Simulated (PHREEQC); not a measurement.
## Copper plating or etch bath: speciation

A solution holds 0.048 mol/kgw Cu(BF4)2, 0.00012 mol/kgw H2SO4 and 6.1e-05 mol/kgw H3BO3, at 25 °C. Closed to the air; pH follows from the charge balance.

Computed with PHREEQC (ion-association model, wateq4f.dat).

Q: Give the saturation index SI = log(IAP/K) of Tenorite (CuO), CuF2:2H2O (CuF2:2H2O), Cu(OH)2 (Cu(OH)2), Chalcanthite (CuSO4:5H2O), before anything precipitates. Which could form?

A: Tenorite -4.11; CuF2:2H2O -2.57; Cu(OH)2 -5.13; Chalcanthite -3.88. All of them are undersaturated. (pH 2.64.)

Real BF4- forms and hydrolyses slowly; the run takes it at equilibrium.

A positive SI says that a solid can form, not how fast.
